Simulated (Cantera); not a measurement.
Standard-state values (1 bar) from the NASA 1993 polynomials, evaluated with Cantera. Values are per mole of reaction as written; species without (g) are pure solids or liquids, kept so even where they would boil at 1 bar.

6 CrN + 8 CrO3(g) → 7 Cr2O3 + 3 N2O(g)

```json
[
 {"T (K)": "1225", "ΔH° (kJ)": "(withheld)", "ΔS° (J/K)": "(withheld)", "ΔG° (kJ)": "(withheld)", "log10 K": "(withheld)"},
 {"T (K)": "1375", "ΔH° (kJ)": "(withheld)", "ΔS° (J/K)": "(withheld)", "ΔG° (kJ)": "(withheld)", "log10 K": "(withheld)"},
 {"T (K)": "1525", "ΔH° (kJ)": "-4516.4", "ΔS° (J/K)": "-943.7", "ΔG° (kJ)": "-3077.2", "log10 K": "105.40"},
 {"T (K)": "1675", "ΔH° (kJ)": "-4498.3", "ΔS° (J/K)": "-932.4", "ΔG° (kJ)": "-2936.5", "log10 K": "91.57"},
 {"T (K)": "1825", "ΔH° (kJ)": "(withheld)", "ΔS° (J/K)": "(withheld)", "ΔG° (kJ)": "(withheld)", "log10 K": "(withheld)"}
]
```

Question: Fill in the missing entries.

Answer: 
- 1225, ΔH° (kJ): -4550.7
- 1225, ΔS° (J/K): -968.7
- 1225, ΔG° (kJ): -3364.0
- 1225, log10 K: 143.44
- 1375, ΔH° (kJ): -4533.9
- 1375, ΔS° (J/K): -955.8
- 1375, ΔG° (kJ): -3219.7
- 1375, log10 K: 122.31
- 1825, ΔH° (kJ): -4479.5
- 1825, ΔS° (J/K): -921.7
- 1825, ΔG° (kJ): -2797.5
- 1825, log10 K: 80.07
